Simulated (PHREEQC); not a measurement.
Part of a PHREEQC output (ion-association model, phreeqc.dat) (species under 1e-09 mol/kgw left out):

```
Initial solution 1.

-----------------------------Solution composition------------------------------

	Elements           Molality       Moles

	Al                1.200e-02   1.200e-02
	Cl                1.020e-01   1.020e-01
	Cu(2)             3.300e-02   3.300e-02
	F                 9.900e-03   9.900e-03

----------------------------Description of solution----------------------------

                                       pH  =   2.096      Charge balance
                                       pe  =   4.000
    Specific Conductance (µS/cm,  25°C)  = 11399
                        Density (g/cm³)  =   1.00234
                               Volume (L)  =   1.00389
                        Activity of water  =   0.997
                 Ionic strength (mol/kgw)  =   1.463e-01
                       Mass of water (kg)  =   1.000e+00
                 Total alkalinity (eq/kg)  =  -9.900e-03
                       Temperature (°C)  =  25.00
                  Electrical balance (eq)  =   3.153e-11
 Percent error, 100*(Cat-|An|)/(Cat+|An|)  =   0.00
                               Iterations  =  13
                                  Total H  = 1.110223e+02
                                  Total O  = 5.550622e+01

----------------------------Distribution of species----------------------------

                                               Log       Log       Log    mole V
   Species          Molality    Activity  Molality  Activity     Gamma  cm³/mol

   H+              9.895e-03   8.014e-03    -2.005    -2.096    -0.092      0.00
   H2O             5.551e+01   9.974e-01     1.744    -0.001     0.000     18.07
Al            1.200e-02
   AlF+2           7.853e-03   2.692e-03    -2.105    -2.570    -0.465     (0)
   Al+3            3.129e-03   4.693e-04    -2.505    -3.329    -0.824    -40.95
   AlF2+           1.012e-03   7.742e-04    -2.995    -3.111    -0.116     (0)
   AlF3            5.407e-06   5.593e-06    -5.267    -5.252     0.015     (0)
   AlOH+2          1.692e-06   5.801e-07    -5.772    -6.237    -0.465    -27.01
   AlF4-           1.702e-09   1.277e-09    -8.769    -8.894    -0.125     (0)
Cl            1.020e-01
   Cl-             9.898e-02   7.312e-02    -1.004    -1.136    -0.131     18.40
   CuCl+           2.864e-03   2.124e-03    -2.543    -2.673    -0.130      1.04
   CuCl2           8.063e-05   8.339e-05    -4.093    -4.079     0.015     31.02
   CuCl3-          2.917e-08   2.164e-08    -7.535    -7.665    -0.130     (0)
Cu(2)         3.300e-02
   Cu+2            3.006e-02   1.079e-02    -1.522    -1.967    -0.445    -25.85
   CuCl+           2.864e-03   2.124e-03    -2.543    -2.673    -0.130      1.04
   CuCl2           8.063e-05   8.339e-05    -4.093    -4.079     0.015     31.02
   CuF+            1.481e-07   1.127e-07    -6.830    -6.948    -0.119     (0)
   CuCl3-          2.917e-08   2.164e-08    -7.535    -7.665    -0.130     (0)
   CuOH+           1.811e-08   1.343e-08    -7.742    -7.872    -0.130     (0)
F             9.900e-03
   AlF+2           7.853e-03   2.692e-03    -2.105    -2.570    -0.465     (0)
   AlF2+           1.012e-03   7.742e-04    -2.995    -3.111    -0.116     (0)
   HF              6.668e-06   6.896e-06    -5.176    -5.161     0.015     12.50
   AlF3            5.407e-06   5.593e-06    -5.267    -5.252     0.015     (0)
   F-              7.838e-07   5.738e-07    -6.106    -6.241    -0.135     -0.99
   CuF+            1.481e-07   1.127e-07    -6.830    -6.948    -0.119     (0)
   AlF4-           1.702e-09   1.277e-09    -8.769    -8.894    -0.125     (0)

------------------------------Saturation indices-------------------------------

  Phase               SI** log IAP   log K(298 K,   1 atm)

  Al(OH)3(a)       -7.84      2.96   10.80  Al(OH)3
  Gibbsite         -5.15      2.96    8.11  Al(OH)3
  H2(g)           -12.24    -15.34   -3.10  H2
  H2O(g)           -1.50     -0.00    1.50  H2O
  O2(g)           -58.81    -61.70   -2.89  O2

**For a gas, SI = log10(fugacity). Fugacity = pressure * phi / 1 atm.
  For ideal gases, phi = 1.
```

Q: What share of the Al does its main species hold, and what mean charge does dissolved Al carry?

A: AlF+2 holds 65 % of the Al; over all its species the charge per Al is 2.18.

This is a speciation only: nothing precipitates in the calculation. Fluoro complexes past AlF4- and FeF3 are missing from the database. Rows of some solids may be left out of the saturation table. The pe isn't typed and stays at its default of 4, so the indices of metals, sulfur and redox gases mean little. The printed conductance leaves out ions that have no diffusion coefficient in the database.
